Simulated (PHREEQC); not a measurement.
PHREEQC input (ion-association model, wateq4f.dat):

```
SOLUTION 1
  temp 25
  units mol/kgw
  pH 7 charge
  N(5) 0.00017
  Cl 0.003017
  Ca 8.5e-06
  Cu(2) 0.0015
END
```

Output (species under 1e-12 mol/kgw left out):

```
Initial solution 1.

-----------------------------Solution composition------------------------------

	Elements           Molality       Moles

	Ca                8.500e-06   8.500e-06
	Cl                3.017e-03   3.017e-03
	Cu(2)             1.500e-03   1.500e-03
	N(5)              1.700e-04   1.700e-04

----------------------------Description of solution----------------------------

                                       pH  =   3.798      Charge balance
                                       pe  =   4.000
                        Activity of water  =   1.000
                 Ionic strength (mol/kgw)  =   4.677e-03
                       Mass of water (kg)  =   1.000e+00
                 Total alkalinity (eq/kg)  =  -1.700e-04
                       Temperature (°C)  =  25.00
                  Electrical balance (eq)  =   7.571e-18
 Percent error, 100*(Cat-|An|)/(Cat+|An|)  =   0.00
                               Iterations  =  10
                                  Total H  = 1.110126e+02
                                  Total O  = 5.550673e+01

----------------------------Distribution of species----------------------------

                                               Log       Log       Log    mole V
   Species          Molality    Activity  Molality  Activity     Gamma  cm³/mol

   H+              1.701e-04   1.591e-04    -3.769    -3.798    -0.029      0.00
   OH-             6.778e-11   6.292e-11   -10.169   -10.201    -0.032     (0)
   H2O             5.551e+01   9.999e-01     1.744    -0.000     0.000     18.07
Ca            8.500e-06
   Ca+2            8.500e-06   6.379e-06    -5.071    -5.195    -0.125     (0)
Cl            3.017e-03
   Cl-             3.008e-03   2.793e-03    -2.522    -2.554    -0.032     (0)
   CuCl+           9.088e-06   8.442e-06    -5.042    -5.074    -0.032     (0)
   CuCl2           1.265e-08   1.266e-08    -7.898    -7.898     0.000     (0)
Cu(2)         1.500e-03
   Cu+2            1.491e-03   1.123e-03    -2.827    -2.950    -0.123     (0)
   CuCl+           9.088e-06   8.442e-06    -5.042    -5.074    -0.032     (0)
   CuOH+           7.600e-08   7.060e-08    -7.119    -7.151    -0.032     (0)
   CuCl2           1.265e-08   1.266e-08    -7.898    -7.898     0.000     (0)
   Cu2(OH)2+2      2.927e-09   2.181e-09    -8.534    -8.661    -0.128     (0)
   Cu(OH)2         9.261e-10   9.271e-10    -9.033    -9.033     0.000     (0)
N(5)          1.700e-04
   NO3-            1.700e-04   1.577e-04    -3.770    -3.802    -0.033     (0)

------------------------------Saturation indices-------------------------------

  Phase               SI** log IAP   log K(298 K,   1 atm)

  Atacamite        -4.40      2.94    7.34  Cu2(OH)3Cl
  Cu(OH)2          -3.99      4.65    8.64  Cu(OH)2
  Cu2(OH)3NO3      -7.55      1.69    9.24  Cu2(OH)3NO3
  H2(g)           -15.60    -18.75   -3.15  H2
  H2O(g)           -1.51     -0.00    1.51  H2O
  Melanothallite  -11.79     -8.06    3.73  CuCl2
  O2(g)           -51.99    -54.89   -2.89  O2
  Portlandite     -20.40      2.40   22.80  Ca(OH)2
  Tenorite         -2.97      4.65    7.62  CuO

**For a gas, SI = log10(fugacity). Fugacity = pressure * phi / 1 atm.
  For ideal gases, phi = 1.
```

Precipitation was switched off in this run. Rows of some solids may be left out of the saturation table. The pe isn't typed and stays at its default of 4, so the indices of metals, sulfur and redox gases mean little.
